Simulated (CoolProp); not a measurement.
The fluid at 293.15 K and 0.976 MPa (liquid) is heated at constant pressure to 417.6 K. The same conditions are run with several fluids, on thermodynamics alone (safety and materials aside).

The numbers come from the reference Helmholtz-energy equation of state of each fluid (R134a: Tillner-Roth 1994; tetradecamethylhexasiloxane (MD4M): Thol 2019; R1224YDZ: Akasaka 2023; R1234ze(E): Thol 2016; n-pentane: Thol 2019) in CoolProp.

Task: Rank R134a, tetradecamethylhexasiloxane (MD4M), R1224YDZ, R1234ze(E), n-pentane by heat (kJ/kg), highest first.

Result: n-pentane (583), R134a (303), R1234ze(E) (291), R1224YDZ (266), tetradecamethylhexasiloxane (MD4M) (229)

```tsv
fluid	final phase	final density (kg/m³)
R134a	gas	30.5
tetradecamethylhexasiloxane (MD4M)	liquid	772
R1224YDZ	gas	47.5
R1234ze(E)	gas	34.5
n-pentane	gas	24.5
```
